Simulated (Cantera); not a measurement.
Cantera with NASA thermochemical tables; ideal gases at 1 bar, condensed phases pure. Values are per mole of reaction as written; species without (g) are pure solids or liquids, kept so even where they would boil at 1 bar.

2 K2CO3 = 4 K + 3 O2(g) + 2 C, with ΔH° = 2300.4 kJ and ΔS° = 574.5 J/K at 300 K.

Problem. How far is the shortcut ΔG° ≈ ΔH°(300 K) − T·ΔS°(300 K) from the full temperature-dependent value at 698, 723, 748, 773, 798, 823, 848, 873 K?

Solution. 
```tsv
T (K)	shortcut (kJ)	full (kJ)	difference (kJ)	difference in log10 K	condensed phases
698	1899.4	1893.0	6.3	-0.47	K2CO3(s), K(l), C(graphite)
723	1885.0	1878.6	6.4	-0.46	K2CO3(s), K(l), C(graphite)
748	1870.6	1864.3	6.4	-0.44	K2CO3(s), K(l), C(graphite)
773	1856.3	1850.0	6.3	-0.43	K2CO3(s), K(l), C(graphite)
798	1841.9	1835.7	6.2	-0.40	K2CO3(s), K(l), C(graphite)
823	1827.5	1821.6	6.0	-0.38	K2CO3(s), K(l), C(graphite)
848	1813.2	1807.5	5.7	-0.35	K2CO3(s), K(l), C(graphite)
873	1798.8	1793.4	5.4	-0.32	K2CO3(s), K(l), C(graphite)
```
The shortcut ignores heat capacities and the phase changes listed.
